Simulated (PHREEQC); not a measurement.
PHREEQC input (Pitzer model, pitzer.dat):

```
SOLUTION 1
  temp 25
  units mol/kgw
  pH 7 charge
  Cl 4.95
  K 4.5
  Na 0.45
END
```

Output (species under 1e-08 mol/kgw left out):

```
Initial solution 1.

-----------------------------Solution composition------------------------------

	Elements           Molality       Moles

	Cl                4.950e+00   4.950e+00
	K                 4.500e+00   4.500e+00
	Na                4.500e-01   4.500e-01

----------------------------Description of solution----------------------------

                                       pH  =   6.832      Charge balance
                                       pe  =   4.000
    Specific Conductance (µS/cm,  25°C)  = 266732
                        Density (g/cm³)  =   1.17948
                               Volume (L)  =   1.15456
                        Activity of water  =   0.836
                 Ionic strength (mol/kgw)  =   4.950e+00
                       Mass of water (kg)  =   1.000e+00
                 Total alkalinity (eq/kg)  =   1.257e-15
                       Temperature (°C)  =  25.00
                  Electrical balance (eq)  =   4.862e-13
 Percent error, 100*(Cat-|An|)/(Cat+|An|)  =   0.00
                               Iterations  =   6
                         Gamma iterations  =   4
                      Osmotic coefficient  =   1.00359
                         Density of water  =   0.99704
                                  Total H  = 1.110124e+02
                                  Total O  = 5.550622e+01

----------------------------Distribution of species----------------------------

                                                    MacInnes  MacInnes
                                MacInnes       Log       Log       Log    mole V
   Species          Molality    Activity  Molality  Activity     Gamma  cm³/mol

   OH-             7.139e-08   5.747e-08    -7.146    -7.241    -0.094      3.36
   H+              7.139e-08   1.473e-07    -7.146    -6.832     0.314      0.00
   H2O             5.551e+01   8.361e-01     1.744    -0.078     0.000     18.07
Cl            4.950e+00
   Cl-             4.950e+00   2.930e+00     0.695     0.467    -0.228     19.93
K             4.500e+00
   K+              4.500e+00   2.712e+00     0.653     0.433    -0.220     11.67
Na            4.500e-01
   Na+             4.500e-01   3.498e-01    -0.347    -0.456    -0.109      1.01

------------------------------Saturation indices-------------------------------

  Phase               SI** log IAP   log K(298 K,   1 atm)

  H2O(g)           -1.58     -0.08    1.50  H2O
  Halite           -1.57      0.01    1.58  NaCl
  Sylvite          -0.00      0.90    0.90  KCl

**For a gas, SI = log10(fugacity). Fugacity = pressure * phi / 1 atm.
  For ideal gases, phi = 1.
```

Precipitation was switched off in this run. Complexes and solids missing from the database can't appear. Rows of some solids may be left out of the saturation table. The pe isn't typed and stays at its default of 4, so the indices of metals, sulfur and redox gases mean little.
